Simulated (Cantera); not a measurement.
An isothermal, constant-pressure homogeneous reactor starts with 0.268 % C₂H₄, 0.407 % O₂, 99.3 % N₂, at 1523 K and 3750 Torr.

Detailed kinetics in Cantera: GRI-Mech 3.0 (53 species, 325 reactions). GRI-Mech 3.0 was tuned for natural gas; its chemistry of ethylene as a main component is partial and can be far from experiment.

x: mole fraction; the columns are a selection and need not sum to one.

| t (s) | x C₂H₄ | x O₂ | x CH₃ | x C₂H₂ | x NO₂ | x CH₂O | x OH |
|---|---|---|---|---|---|---|---|
| 2.00e-6 | 0.00268 | 0.00407 | 5.79e-11 | 1.56e-7 | <1e-12 | 4.46e-11 | 6.58e-11 |
| 1.20e-5 | 0.00268 | 0.00407 | 4.27e-9 | 9.43e-7 | <1e-12 | 1.42e-9 | 1.92e-9 |
| 7.19e-5 | 0.00257 | 0.00403 | 1.62e-5 | 5.55e-5 | <1e-12 | 6.04e-6 | 6.20e-6 |
| 0.000431 | 4.95e-5 | 0.000737 | 2.00e-5 | 0.000553 | 8.73e-10 | 4.05e-6 | 4.17e-6 |
| 0.00258 | 1.40e-5 | 0.000239 | 7.44e-6 | 0.000385 | 6.40e-10 | 9.53e-7 | 4.20e-7 |
| 0.0155 | 4.07e-6 | 6.27e-5 | 2.73e-6 | 0.000325 | 1.77e-10 | 2.12e-7 | 8.33e-8 |
| 0.0928 | 1.13e-6 | 7.96e-6 | 1.03e-6 | 0.000303 | 1.93e-11 | 3.47e-8 | 2.45e-8 |
| 0.557 | 9.45e-7 | ___ | ___ | 0.000299 | <1e-12 | ___ | ___ |
| 3.34 | 9.17e-7 | <1e-12 | 5.25e-7 | 0.000285 | <1e-12 | 8.15e-9 | 1.49e-8 |
| 20.0 | ___ | <1e-12 | ___ | ___ | <1e-12 | ___ | ___ |

Question: What belongs in the gaps?

Answer: 
- 0.557, x O₂: 7.62e-9
- 0.557, x CH₃: 7.29e-7
- 0.557, x CH₂O: 1.21e-8
- 0.557, x OH: 1.71e-8
- 20.0, x C₂H₄: 6.07e-7
- 20.0, x CH₃: 3.27e-7
- 20.0, x C₂H₂: 0.000176
- 20.0, x CH₂O: 4.09e-9
- 20.0, x OH: 1.30e-8
